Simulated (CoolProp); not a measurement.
A single-stage vapour-compression cycle with the fluid: evaporating at 204.15 K (dew point), condensing at 233.15 K (bubble point), superheat 2 K, subcooling 2 K, compressor efficiency 0.65, no pressure losses. The same conditions are run with several fluids, on thermodynamics alone (safety and materials aside).

Values from CoolProp's reference Helmholtz-energy equation of state of each fluid (hydrogen chloride: Thol 2018; propane: Lemmon 2009; ammonia: Gao 2020; R1234yf: Lemmon 2022; nitrous oxide: Lemmon 2006; C2F6 (R116): Lemmon 2006).

| fluid | cooling COP | pressure ratio | discharge temperature (K) | refrigerating effect (kJ/kg) | volumetric capacity (kJ/m³) |
|---|---|---|---|---|---|
| hydrogen chloride | 3.91 | 3.30 | ___ | 381 | 1980 |
| propane | 4.17 | 4.29 | ___ | 396 | 267 |
| ammonia | 3.87 | 6.11 | 373.4 | 1350 | 159 |
| R1234yf | 4.16 | 5.23 | ___ | ___ | 136 |
| nitrous oxide | 3.93 | 3.28 | 302.5 | 305 | 2360 |
| C2F6 (R116) | 3.89 | 3.35 | 245.9 | 86.9 | 1200 |

Fill in the missing entries.


- hydrogen chloride, discharge temperature (K): 327.6
- propane, discharge temperature (K): 274.4
- R1234yf, discharge temperature (K): 261.3
- R1234yf, refrigerating effect (kJ/kg): 171
